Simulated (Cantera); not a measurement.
## Reactions in the system F-Mg-N-O

Standard-state values (1 bar) from the NASA 1993 polynomials, evaluated with Cantera. Values are per mole of reaction as written; species without (g) are pure solids or liquids, kept so even where they would boil at 1 bar.

2 NO2(g) + Mg(g) + 3 MgF2 → 2 NF3(g) + 4 MgO

```json
[
 {"T (K)": "898", "ΔH° (kJ)": "484.4", "ΔS° (J/K)": "-181.5", "ΔG° (kJ)": "647.4", "log10 K": "-37.66", "condensed phases": "MgF2(s), MgO(s)"},
 {"T (K)": "998", "ΔH° (kJ)": "484.1", "ΔS° (J/K)": "-181.8", "ΔG° (kJ)": "665.5", "log10 K": "-34.83", "condensed phases": "MgF2(s), MgO(s)"},
 {"T (K)": "1098", "ΔH° (kJ)": "483.8", "ΔS° (J/K)": "-182.1", "ΔG° (kJ)": "683.7", "log10 K": "-32.53", "condensed phases": "MgF2(s), MgO(s)"},
 {"T (K)": "1198", "ΔH° (kJ)": "483.5", "ΔS° (J/K)": "-182.3", "ΔG° (kJ)": "702.0", "log10 K": "-30.61", "condensed phases": "MgF2(s), MgO(s)"},
 {"T (K)": "1298", "ΔH° (kJ)": "483.3", "ΔS° (J/K)": "-182.5", "ΔG° (kJ)": "720.2", "log10 K": "-28.98", "condensed phases": "MgF2(s), MgO(s)"},
 {"T (K)": "1398", "ΔH° (kJ)": "483.2", "ΔS° (J/K)": "-182.6", "ΔG° (kJ)": "738.5", "log10 K": "-27.59", "condensed phases": "MgF2(s), MgO(s)"},
 {"T (K)": "1498", "ΔH° (kJ)": "483.0", "ΔS° (J/K)": "-182.7", "ΔG° (kJ)": "756.7", "log10 K": "-26.39", "condensed phases": "MgF2(s), MgO(s)"},
 {"T (K)": "1598", "ΔH° (kJ)": "304.8", "ΔS° (J/K)": "-298.7", "ΔG° (kJ)": "782.1", "log10 K": "-25.57", "condensed phases": "MgF2(l), MgO(s)"},
 {"T (K)": "1698", "ΔH° (kJ)": "301.5", "ΔS° (J/K)": "-300.7", "ΔG° (kJ)": "812.1", "log10 K": "-24.98", "condensed phases": "MgF2(l), MgO(s)"},
 {"T (K)": "1798", "ΔH° (kJ)": "298.4", "ΔS° (J/K)": "-302.5", "ΔG° (kJ)": "842.3", "log10 K": "-24.47", "condensed phases": "MgF2(l), MgO(s)"},
 {"T (K)": "1898", "ΔH° (kJ)": "295.4", "ΔS° (J/K)": "-304.1", "ΔG° (kJ)": "872.6", "log10 K": "-24.01", "condensed phases": "MgF2(l), MgO(s)"}
]
```
